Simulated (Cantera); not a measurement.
Ignition delay

Mixture: C₂H₄ : O₂ : N₂ = 1 : 2.31 : 8.68 (molar parts), equivalence ratio 1.3, at 2.70 bar, adiabatic and at constant pressure. Ignition delay is the time to a rise of 400 K.

Model: GRI-Mech 3.0 (53 species, 325 reactions), integrated in Cantera. GRI-Mech 3.0 was tuned for natural gas; its chemistry of ethylene as a main component is partial and can be far from experiment.

```json
[
 {"T0 (K)": "1150", "delay (ms)": "2.51"},
 {"T0 (K)": "1225", "delay (ms)": "0.346"},
 {"T0 (K)": "1300", "delay (ms)": "0.0721"},
 {"T0 (K)": "1375", "delay (ms)": "0.0291"},
 {"T0 (K)": "1450", "delay (ms)": "0.0168"},
 {"T0 (K)": "1525", "delay (ms)": "0.0112"}
]
```

| Property | Result |
|---|---|
| apparent activation energy between 1375 and 1525 K | 110 kJ/mol |
